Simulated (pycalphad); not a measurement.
All values are pycalphad results on the COST 507 light-alloy database (1999) (1 atm), not direct measurements. These are 1990s assessments: newer ones move some temperatures and phases. Kinetics are ignored, which matters at the lower temperatures.

Question: How does the equilibrium phase assembly of Si-67.3Zr (at.%) change on cooling from 2800 K to 500 K?

Answer: 
```json
[
 {"T (K)": "2459.9", "phases above": "LIQUID", "phases below": "LIQUID + SI2ZR3"},
 {"T (K)": "2455.4", "phases above": "LIQUID + SI2ZR3", "phases below": "LIQUID + SI3ZR5"},
 {"T (K)": "2200.1", "phases above": "LIQUID + SI3ZR5", "phases below": "LIQUID + SIZR2"},
 {"T (K)": "1927.5", "phases above": "LIQUID + SIZR2", "phases below": "SIZR2 + SIZR3"}
]
```
Changes were sought between steps of 100 K, so a narrower field can be missed.

Database names, with the compositions (at.%) that they take in these runs: SI3ZR5: Zr 62 Si 38; SIZR2: Zr 67 Si 33; SIZR3: Zr 75 Si 25.
